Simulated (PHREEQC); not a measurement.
PHREEQC input (Pitzer model, pitzer.dat):

```
SOLUTION 1
  temp 5.3
  units mol/kgw
  pH 7 charge
  Cl 0.00011
  S(6) 0.003005
  Fe 0.003
  Na 1e-05
END
```

Output (species under 1e-10 mol/kgw left out):

```
Initial solution 1.

-----------------------------Solution composition------------------------------

	Elements           Molality       Moles

	Cl                1.100e-04   1.100e-04
	Fe                3.000e-03   3.000e-03
	Na                1.000e-05   1.000e-05
	S(6)              3.005e-03   3.005e-03

----------------------------Description of solution----------------------------

                                       pH  =   4.047      Charge balance
                                       pe  =   4.000
    Specific Conductance (µS/cm,   5°C)  = 434
                        Density (g/cm³)  =   1.00046
                               Volume (L)  =   1.00001
                        Activity of water  =   1.000
                 Ionic strength (mol/kgw)  =   1.211e-02
                       Mass of water (kg)  =   1.000e+00
                 Total alkalinity (eq/kg)  =  -1.100e-04
                       Temperature (°C)  =   5.30
                  Electrical balance (eq)  =  -9.216e-15
 Percent error, 100*(Cat-|An|)/(Cat+|An|)  =  -0.00
                               Iterations  =  13
                         Gamma iterations  =   3
                      Osmotic coefficient  =   0.83257
                         Density of water  =   0.99996
                                  Total H  = 1.110125e+02
                                  Total O  = 5.551824e+01

----------------------------Distribution of species----------------------------

                                                    MacInnes  MacInnes
                                MacInnes       Log       Log       Log    mole V
   Species          Molality    Activity  Molality  Activity     Gamma  cm³/mol

   H+              1.003e-04   8.983e-05    -3.999    -4.047    -0.048      0.00
   H2O             5.551e+01   9.999e-01     1.744    -0.000     0.000     18.02
Cl            1.100e-04
   Cl-             1.100e-04   9.846e-05    -3.959    -4.007    -0.048     17.06
Fe            3.000e-03
   Fe+2            3.000e-03   1.781e-03    -2.523    -2.749    -0.226    -23.65
Na            1.000e-05
   Na+             1.000e-05   8.993e-06    -5.000    -5.046    -0.046     -2.81
S(6)          3.005e-03
   SO4-2           2.995e-03   1.740e-03    -2.524    -2.759    -0.236     10.74
   HSO4-           9.713e-06   8.786e-06    -5.013    -5.056    -0.044     38.31

------------------------------Saturation indices-------------------------------

  Phase               SI** log IAP   log K(278 K,   1 atm)

  H2O(g)           -2.05     -0.00    2.05  H2O
  Halite          -10.58     -9.05    1.52  NaCl
  Mirabilite      -10.62    -12.85   -2.23  Na2SO4:10H2O
  Thenardite      -12.65    -12.85   -0.21  Na2SO4

**For a gas, SI = log10(fugacity). Fugacity = pressure * phi / 1 atm.
  For ideal gases, phi = 1.
```

Precipitation was switched off in this run. Complexes and solids missing from the database can't appear. Constants without temperature data keep their 25 °C values here. Rows of some solids may be left out of the saturation table. The pe isn't typed and stays at its default of 4, so the indices of metals, sulfur and redox gases mean little. Solids whose constants lack an enthalpy keep their 25 °C log K in the table.
